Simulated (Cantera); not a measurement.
Feed: 1 mol Si, 0.48 mol CO₂, 640 mol H₂.

Points: T (K) = 1200, 1250, 1300, 1350, 1400, 1450, 1500, 1550, 1600, 1650, 1700, 1750; P (Pa) = 0.1, 0.75, 5.6, 42, 320, 2400, 18000, 130000, 1e+06.

Cantera's Mixture.equilibrate('TP', solver="vcs", rtol=1e-11, max_steps=5000) on the NASA tables stopped like this:

```
ERROR: FAILURE its = 5001!

*******************************************************************************
CanteraError thrown by MultiPhase::equilibrate:
VCS solver failed. Return code: -1
*******************************************************************************
```

### Question
What got this run through?

### Answer
One answer among several that fit: The failure is numerical, not chemical. The same input converged with solver="gibbs", rtol=1e-10, max_steps=50000, and the result passed a check of the equilibrium conditions:
```
   1200        0.1  SiC(b)
   1250        0.1  SiC(b)
   1300        0.1  SiC(b)
   1350        0.1  SiC(b)
   1400        0.1  SiC(b)
   1450        0.1  SiC(b)
   1500        0.1  gas only
   1550        0.1  gas only
   1600        0.1  gas only
   1650        0.1  gas only
   1700        0.1  gas only
   1750        0.1  gas only
   1200       0.75  SiC(b)
   1250       0.75  SiC(b)
   1300       0.75  SiC(b)
   1350       0.75  SiC(b)
   1400       0.75  SiC(b)
   1450       0.75  SiC(b)
   1500       0.75  SiC(b)
   1550       0.75  gas only
   1600       0.75  gas only
   1650       0.75  gas only
   1700       0.75  gas only
   1750       0.75  gas only
   1200        5.6  SiC(b)
   1250        5.6  SiC(b)
   1300        5.6  SiC(b)
   1350        5.6  SiC(b)
   1400        5.6  SiC(b)
   1450        5.6  SiC(b)
   1500        5.6  SiC(b)
   1550        5.6  SiC(b)
   1600        5.6  SiC(b)
   1650        5.6  gas only
   1700        5.6  gas only
   1750        5.6  gas only
   1200         42  SiC(b) + SiO2(hqz)
   1250         42  SiC(b)
   1300         42  SiC(b)
   1350         42  SiC(b)
   1400         42  SiC(b)
   1450         42  SiC(b)
   1500         42  SiC(b)
   1550         42  SiC(b)
   1600         42  SiC(b)
   1650         42  SiC(b)
   1700         42  SiC(b)
   1750         42  gas only
   1200        320  SiC(b) + SiO2(hqz)
   1250        320  SiC(b) + SiO2(hqz)
   1300        320  SiC(b) + SiO2(hqz)
   1350        320  SiC(b)
   1400        320  SiC(b)
   1450        320  SiC(b)
   1500        320  SiC(b)
   1550        320  SiC(b)
   1600        320  SiC(b)
   1650        320  SiC(b)
   1700        320  SiC(b)
   1750        320  SiC(b)
   1200       2400  Si(cr) + SiC(b) + SiO2(hqz)
   1250       2400  Si(cr) + SiC(b) + SiO2(hqz)
   1300       2400  SiC(b) + SiO2(hqz)
   1350       2400  SiC(b) + SiO2(hqz)
   1400       2400  SiC(b)
   1450       2400  SiC(b)
   1500       2400  SiC(b)
   1550       2400  SiC(b)
   1600       2400  SiC(b)
   1650       2400  SiC(b)
   1700       2400  SiC(b)
   1750       2400  SiC(b)
   1200    1.8e+04  Si(cr) + SiC(b) + SiO2(hqz)
   1250    1.8e+04  Si(cr) + SiC(b) + SiO2(hqz)
   1300    1.8e+04  Si(cr) + SiC(b) + SiO2(hqz)
   1350    1.8e+04  Si(cr) + SiC(b) + SiO2(hqz)
   1400    1.8e+04  SiC(b) + SiO2(hqz)
   1450    1.8e+04  SiC(b) + SiO2(hqz)
   1500    1.8e+04  SiC(b)
   1550    1.8e+04  SiC(b)
   1600    1.8e+04  SiC(b)
   1650    1.8e+04  SiC(b)
   1700    1.8e+04  SiC(b)
   1750    1.8e+04  SiC(b)
   1200    1.3e+05  Si(cr) + SiC(b) + SiO2(hqz)
   1250    1.3e+05  Si(cr) + SiC(b) + SiO2(hqz)
   1300    1.3e+05  Si(cr) + SiC(b) + SiO2(hqz)
   1350    1.3e+05  Si(cr) + SiC(b) + SiO2(hqz)
   1400    1.3e+05  Si(cr) + SiC(b) + SiO2(hqz)
   1450    1.3e+05  Si(cr) + SiC(b) + SiO2(hqz)
   1500    1.3e+05  SiC(b) + SiO2(hqz)
   1550    1.3e+05  SiC(b) + SiO2(hqz)
   1600    1.3e+05  SiC(b)
   1650    1.3e+05  SiC(b)
   1700    1.3e+05  SiC(b)
   1750    1.3e+05  SiC(b)
   1200      1e+06  Si(cr) + SiC(b) + SiO2(hqz)
   1250      1e+06  Si(cr) + SiC(b) + SiO2(hqz)
   1300      1e+06  Si(cr) + SiC(b) + SiO2(hqz)
   1350      1e+06  Si(cr) + SiC(b) + SiO2(hqz)
   1400      1e+06  Si(cr) + SiC(b) + SiO2(hqz)
   1450      1e+06  Si(cr) + SiC(b) + SiO2(hqz)
   1500      1e+06  Si(cr) + SiC(b) + SiO2(hqz)
   1550      1e+06  Si(cr) + SiC(b) + SiO2(hqz)
   1600      1e+06  Si(cr) + SiC(b) + SiO2(hqz)
   1650      1e+06  SiC(b) + SiO2(hqz)
   1700      1e+06  SiC(b) + SiO2(L)
   1750      1e+06  SiC(b)
```

The gas is ideal and each condensed phase is pure. Mutual solubility and eutectic melting of coexisting phases are not modelled. The tables hold silica as quartz up to 1696 K and as liquid above; real silica turns to tridymite and cristobalite and melts near 1996 K.
